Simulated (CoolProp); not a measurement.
CHF3 (R23) at 298.15 K and 3.29 MPa is throttled through a valve to 1.38 MPa with no heat exchange. Each further row changes one setting.

Computed with CoolProp (reference Helmholtz-energy equation of state, Penoncello 2003).

| case | temperature change (K) | final density (kg/m³) |
|---|---|---|
| as stated | ___ | ___ |
| outlet pressure 0.414 MPa | ___ | ___ |
| outlet pressure 1.79 MPa | ___ | ___ |

What belongs in the gaps?


- as stated, temperature change (K): -29.9
- as stated, final density (kg/m³): 52.5
- outlet pressure 0.414 MPa, temperature change (K): -49.7
- outlet pressure 0.414 MPa, final density (kg/m³): 15.0
- outlet pressure 1.79 MPa, temperature change (K): -22.6
- outlet pressure 1.79 MPa, final density (kg/m³): 69.4
